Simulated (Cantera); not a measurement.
## Stirred combustor or abatement burner

A perfectly stirred reactor is fed with C₂H₄ : O₂ : N₂ = 1 : 5.56 : 20.9 (molar parts), equivalence ratio 0.54, at 10.0 bar; it is adiabatic with a 350 K inlet, and is followed from long to short residence time, starting on the burning branch (τ in s: 0.26, 0.11, 0.045, 0.019, 0.0079, 0.0033, 0.0014, 0.00058, 0.00024, 0.0001, 4.3e-05, 1.8e-05).

Cantera simulation using GRI-Mech 3.0 (53 species, 325 reactions); the numbers are that mechanism's predictions, not measurements. GRI-Mech 3.0 was tuned for natural gas; its chemistry of ethylene as a main component is partial and can be far from experiment.

```csv
τ (s),T (K),x C₂H₄,x O₂,x OH,x NO,x O,x HCN
0.26,1728,1.62e-6,0.0932,0.000211,1.43e-5,9.00e-6,9.86e-10
0.11,1727,3.23e-6,0.0932,0.000246,9.85e-6,1.24e-5,1.32e-9
0.045,1726,6.25e-6,0.0933,0.000302,8.04e-6,1.92e-5,1.99e-9
0.019,1724,1.14e-5,0.0933,0.000376,7.49e-6,3.08e-5,3.17e-9
0.0079,1720,2.04e-5,0.0935,0.000475,7.36e-6,5.15e-5,5.11e-9
0.0033,1714,3.61e-5,0.0938,0.000596,7.03e-6,8.63e-5,7.74e-9
0.0014,1703,6.33e-5,0.0944,0.000730,6.05e-6,0.000142,1.04e-8
0.00058,1682,0.000116,0.0956,0.000855,4.34e-6,0.000226,1.25e-8
0.00024,1635,0.000244,0.0985,0.000862,2.25e-6,0.000312,1.36e-8
0.00010,350,0.0364,0.202,<1e-12,<1e-12,<1e-12,<1e-12
4.3e-5,350,0.0364,0.202,<1e-12,<1e-12,<1e-12,<1e-12
1.8e-5,350,0.0364,0.202,<1e-12,<1e-12,<1e-12,<1e-12
```
x: mole fraction; the columns are a selection and need not sum to one.
